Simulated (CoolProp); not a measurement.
A single-stage vapour-compression cycle with the fluid: evaporating at 323.15 K (dew point), condensing at 367.15 K (bubble point), superheat 10 K, subcooling 8 K, compressor efficiency 0.85, no pressure losses. The same conditions are run with several fluids, on thermodynamics alone (safety and materials aside).

Values from CoolProp's reference Helmholtz-energy equation of state of each fluid (n-pentane: Thol 2019; isopentane: Lemmon 2006; R21: Platzer 1990; ammonia: Gao 2020; cyclohexane: Zhou 2014; R124: de Vries 1995). The equations of Platzer and Polt are older, rougher fits.

Problem. Rank n-pentane, isopentane, R21, ammonia, cyclohexane, R124 by cooling COP, highest first.

Solution. cyclohexane (5.69), R21 (5.50), n-pentane (5.43), isopentane (5.36), ammonia (4.98), R124 (4.82)

| fluid | pressure ratio | discharge temperature (K) | refrigerating effect (kJ/kg) | volumetric capacity (kJ/m³) |
|---|---|---|---|---|
| n-pentane | 3.25 | 367.2 | 273 | 1200 |
| isopentane | 3.08 | 367.2 | 253 | 1450 |
| R21 | 2.95 | 395.3 | 182 | 2910 |
| ammonia | 2.73 | 426.9 | 894 | 13300 |
| cyclohexane | 4.10 | 371.7 | 317 | 355 |
| R124 | 2.72 | 376.3 | 93.8 | 4240 |

The compression ends wet for: n-pentane; isopentane.
